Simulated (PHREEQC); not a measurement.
0.01 g of hydrous ferric oxide (600 m²/g; 0.2 weak and 0.005 strong sites per Fe, Dzombak-Morel constants, diffuse double layer) in 1 kg of water with 0.3 mol/kgw of an inert sodium salt and 3.9e-05 mol MgCl2 and 3.2e-08 mol CdCl2, at 25 °C; the pH is set by adding NaOH or the inert anion's acid. O2 is buffered at 0.21 atm. No CO2 enters from the air. Precipitation was switched off in this run.

All values are PHREEQC results (ion-association model, wateq4f.dat), not measurements.

### Question
Predict Cd sorbed (%) at pH = 4.12, 5.25, 7.5.

### Answer
| pH | Cd sorbed (%) |
|---|---|
| 4.12 | 0.0 |
| 5.25 | 0.1 |
| 7.5 | 80.0 |

The oxide is taken as insoluble; below pH 4 it would dissolve.
